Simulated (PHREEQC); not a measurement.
Predominance of Fe at 25 °C: total Fe 7e-06 mol/kgw, in an inert sodium salt; pH is set by adding NaOH or an inert acid, and the ionic strength runs from 0.0010 to 0.14 mol/kgw over the map. No CO2 enters from the air. The second axis is log10 of total F in mol/kgw; Fe is present as Fe(3), under 0.21 atm of O2. The run lets Goethite precipitate or redissolve, and no other solid.  Each point names the form that holds most of the Fe.

Model: ion-association model, wateq4f.dat, run in PHREEQC.

```
log total F | pH from 1 to 13 in steps of 0.75
  -2.6 | c d d e a a a a a a a a a a a a a
 -3.02 | c c d a a a a a a a a a a a a a a
 -3.43 | c c a a a a a a a a a a a a a a a
 -3.85 | b c a a a a a a a a a a a a a a a
 -4.27 | b c a a a a a a a a a a a a a a a
 -4.68 | b a a a a a a a a a a a a a a a a
  -5.1 | b a a a a a a a a a a a a a a a a
 -5.52 | b a a a a a a a a a a a a a a a a
 -5.93 | b a a a a a a a a a a a a a a a a
 -6.35 | b a a a a a a a a a a a a a a a a
 -6.77 | b a a a a a a a a a a a a a a a a
 -7.18 | b a a a a a a a a a a a a a a a a
  -7.6 | b a a a a a a a a a a a a a a a a
```

Key: a = Goethite (solid), b = Fe+3, c = FeF+2, d = FeF2+, e = FeF3 (aq).

Phases and species missing from the database can't appear, and slow reactions may keep a real system off this map. Fluoro complexes past AlF4- and FeF3 are missing from the database.
